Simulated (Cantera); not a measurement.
Feed: 1 mol Ti(NMe2)4, 3.5 mol N2, equilibrated at 1927 °C and 7100 Pa.

Method: chemical equilibrium by Gibbs-energy minimisation in Cantera with the NASA 1993 tables (ideal gas, pure condensed phases). Candidate condensed phases: C, C6H6, C7H8, C8H18, Ti, TiC, TiN; 93 gas species. The feed counts by its element totals alone. TiC: taken at fixed stoichiometry. Rates play no part.

Base state: H2 0.662, N2 0.304, H 0.0172, HCN 0.0135, C2H2 (acetylene) 0.00170, HNC 0.00107, CN 1.25e-5 (mole fractions); condensed: C(graphite) + TiC(s).

Question: What changes in the equilibrium state with this change: pressure from 7100 Pa to 66000 Pa?

Answer: 
```csv
species,before,after
H2,0.662,0.672
N2,0.304,0.306
HCN,0.0135,0.0137
H,0.0172,0.00568
CH4,8.18e-6,7.83e-5
CH3,4.07e-6,1.27e-5
CN,1.25e-5,4.11e-6
"C(graphite), mol",6.68,6.68
"TiC(s), mol",1.000,1.000
```
